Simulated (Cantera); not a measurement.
Adiabatic ignition

An adiabatic, constant-volume homogeneous reactor starts with 3.05 % C3H8, 20.4 % O2, 76.6 % N2, equivalence ratio 0.75, at 1175 K and 10.0 bar.

Model: GRI-Mech 3.0 (53 species, 325 reactions), integrated in Cantera. GRI-Mech 3.0 was tuned for natural gas; its chemistry of propane as a main component is partial and can be far from experiment.

```
t (s)     T (K)  P (bar)  x C3H8    x O2       x O     x N2O   x H2O2    x CH2O
--------  -----  -------  ------  ------  --------  --------  -------  --------
3.00e-6    1175    10.00  0.0305   0.204  6.55e-11    <1e-12  4.58e-9   5.19e-9
8.50e-6    1175    10.00  0.0305   0.204  1.34e-10    <1e-12  3.91e-8   4.93e-8
2.41e-5    1175    10.00  0.0305   0.204  4.07e-10  1.64e-12  2.79e-7   5.60e-7
6.82e-5    1175    10.00  0.0305   0.204   1.41e-9  1.02e-11  1.28e-6   7.00e-6
0.000193   1175     10.0  0.0304   0.203   2.04e-9  3.99e-11  2.13e-6   4.42e-5
0.000548   1176     10.0  0.0300   0.203   2.68e-9  1.40e-10  2.98e-6  0.000166
0.00155    1180     10.1  0.0280   0.202   7.98e-9  6.81e-10  8.83e-6  0.000716
0.00440    2841     25.2  <1e-12  0.0440   0.00267   4.64e-6  1.53e-6  3.44e-10
0.0125     2841     25.2  <1e-12  0.0440   0.00267   4.64e-6  1.53e-6  3.44e-10
0.0353     2841     25.2  <1e-12  0.0440   0.00267   4.64e-6  1.53e-6  3.44e-10
0.100      2841     25.2  <1e-12  0.0440   0.00267   4.64e-6  1.53e-6  3.44e-10
```
x: mole fraction; the columns are a selection and need not sum to one.

```yaml
time_of_steepest_temperature_rise: 2.42 ms
temperature at 0.100 s: 2841 K
equilibrium_temperature: 2841 K
x(C3H8) at 0.100 s: <1e-12 (gas-phase equilibrium <1e-12)
x(O2) at 0.100 s: 0.0440 (gas-phase equilibrium 0.0440)
x(O) at 0.100 s: 0.00267 (gas-phase equilibrium 0.00267)
```
